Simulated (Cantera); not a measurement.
Cantera with NASA thermochemical tables; ideal gases at 1 bar, condensed phases pure. Values are per mole of reaction as written; species without (g) are pure solids or liquids, kept so even where they would boil at 1 bar.

3 B₂O₂(g) + 2 N₂O(g) ⇌ 6 B + 4 NO₂(g)

```json
[
 {"T (K)": "300", "ΔH° (kJ)": "1341.6", "ΔS° (J/K)": "-172.4", "ΔG° (kJ)": "1393.3", "log10 K": "-242.60", "condensed phases": "B(s)"},
 {"T (K)": "2100", "ΔH° (kJ)": "1372.0", "ΔS° (J/K)": "-157.6", "ΔG° (kJ)": "1703.0", "log10 K": "-42.36", "condensed phases": "B(s)"},
 {"T (K)": "2150", "ΔH° (kJ)": "1373.8", "ΔS° (J/K)": "-156.7", "ΔG° (kJ)": "1710.8", "log10 K": "-41.56", "condensed phases": "B(s)"},
 {"T (K)": "2200", "ΔH° (kJ)": "1375.7", "ΔS° (J/K)": "-155.9", "ΔG° (kJ)": "1718.6", "log10 K": "-40.80", "condensed phases": "B(s)"},
 {"T (K)": "2250", "ΔH° (kJ)": "1377.6", "ΔS° (J/K)": "-155.0", "ΔG° (kJ)": "1726.4", "log10 K": "-40.08", "condensed phases": "B(s)"},
 {"T (K)": "2300", "ΔH° (kJ)": "?", "ΔS° (J/K)": "?", "ΔG° (kJ)": "?", "log10 K": "?", "condensed phases": "B(s)"},
 {"T (K)": "2350", "ΔH° (kJ)": "1381.6", "ΔS° (J/K)": "-153.3", "ΔG° (kJ)": "1741.8", "log10 K": "-38.72", "condensed phases": "B(s)"},
 {"T (K)": "2400", "ΔH° (kJ)": "?", "ΔS° (J/K)": "?", "ΔG° (kJ)": "?", "log10 K": "?", "condensed phases": "B(l)"}
]
```

**Question.** What belongs in the gaps?

**Answer.** 
- 2300, ΔH° (kJ): 1379.6
- 2300, ΔS° (J/K): -154.2
- 2300, ΔG° (kJ): 1734.1
- 2300, log10 K: -39.38
- 2400, ΔH° (kJ): 1685.2
- 2400, ΔS° (J/K): -24.1
- 2400, ΔG° (kJ): 1743.0
- 2400, log10 K: -37.94
